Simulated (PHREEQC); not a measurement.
## Alkaline etch or developer with buffer (model solution)

Solution A (2.9 mmol/kgw TMAH, 20 mmol/kgw Na2SiO3 and 47 mmol/kgw K2CO3) is mixed with solution B (0.11 mol/kgw NaH2PO4, 0.00032 mol/kgw NH3 and 0.00059 mol/kgw KCl) at 25 °C; shares are by mass of water, 1 kg in all. Oxygen alone is held at its pressure in air (log pO2 = -0.68). CO2 from the air is kept out. The run lets Chalcedony, Halite, Nahcolite, Natron precipitate or redissolve, and no other solid.

The series has 11 steps of share of solution B, from 0 to 1.

The numbers come from PHREEQC with the ion-association model, wateq4f.dat.

**Question.** Which solids form, in which order, and at which step of the series does each first stand?

**Answer.** Chalcedony from share of solution B = 0.2 (pH 11.13), last present at share of solution B = 0.9.

**Question.** Between which two steps does the pH jump most, and from what to what?

**Answer.** Between share of solution B = 0.4 and 0.5: from 9.54 to 7.51.

(CH3)4N+ isn't in the database: it is added as a free cation with an ion size of 4 Å. H3PO4, which wateq4f.dat lacks, is added to it with the constant of phreeqc.dat.
